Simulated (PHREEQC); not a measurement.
0.52 g of hydrous ferric oxide (600 m²/g; 0.2 weak and 0.005 strong sites per Fe, Dzombak-Morel constants, diffuse double layer) in 1 kg of water with 0.005 mol/kgw of an inert sodium salt and 0.0026 mol/kgw NaAsO2, 0.00022 mol/kgw ZnSO4 and 3.2e-06 mol/kgw MnCl2, at 25 °C; the pH is set by adding NaOH or the inert anion's acid. No oxygen is let in. The system is closed to CO2. Nothing may precipitate in this run.

Base run: PHREEQC, ion-association model, wateq4f.dat. Each further column changes one thing. The table gives As sorbed (%).

| pH | base | no electrostatic term (-no_edl) | background salt from 0.005 to 0.0005 mol/kgw | oxide from 0.52 to 2.6 g/kgw |
|---|---|---|---|---|
| 4 | 37.7 | 10.6 | 37.9 | 99.4 |
| 4.5 | 41.4 | 20.8 | 41.6 | (withheld) |
| 5 | 43.2 | 31.5 | 43.4 | 99.7 |
| 6 | 44.4 | (withheld) | 44.6 | 99.8 |
| 6.5 | 44.6 | 43.7 | 44.7 | 99.8 |
| 7 | 44.5 | (withheld) | 44.6 | 99.8 |
| 7.5 | 44.2 | 42.0 | 44.3 | 99.8 |
| 8 | 43.6 | 40.2 | 43.7 | 99.8 |
| 9 | 40.9 | 39.0 | 40.9 | 99.7 |
| 9.5 | 38.1 | 38.4 | 38.2 | 99.4 |
| 10 | 33.6 | 32.6 | 33.7 | (withheld) |

Task: What belongs in the gaps?

Result: 
- 4.5, oxide from 0.52 to 2.6 g/kgw: 99.6
- 6, no electrostatic term (-no_edl): 42.5
- 7, no electrostatic term (-no_edl): 43.3
- 10, oxide from 0.52 to 2.6 g/kgw: 98.5

In at least one series the solution becomes supersaturated in solids that the run did not let form, among them Zn(OH)2-e, Zn4(OH)6SO4.
